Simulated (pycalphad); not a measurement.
CALPHAD calculation (pycalphad, COST 507 light-alloy database (1999)), 1 atm. The data set is of 1999 and partly superseded. Amounts are mole fractions of atoms. Kinetics are ignored, which matters at the lower temperatures.

Give the equilibrium state of Si-49.65Zr (at.%) at 2000 K.


```
T = 2000.00 K, P = 101325 Pa, N = 1 mol of atoms
G = -184235 J/mol, H = -35917 J/mol, S = 74.16 J/(mol K)  (SER reference)
chemical potentials (J/mol): Si -104938, Zr -264651
phase             fraction      x(Si)      x(Zr)
SIZR                0.9884     0.5000     0.5000
LIQUID              0.0116     0.8013     0.1987
```

Give the equilibrium state of Si-49.65Zr (at.%) at 900 K.

SIZR, fraction 0.979, with 50.0 Zr at.%; SI2ZR, fraction 0.021, with 33.3 Zr at.%.

Database names, with the compositions (at.%) that they take in these runs: SIZR: Si 50 Zr 50; SI2ZR: Si 67 Zr 33.
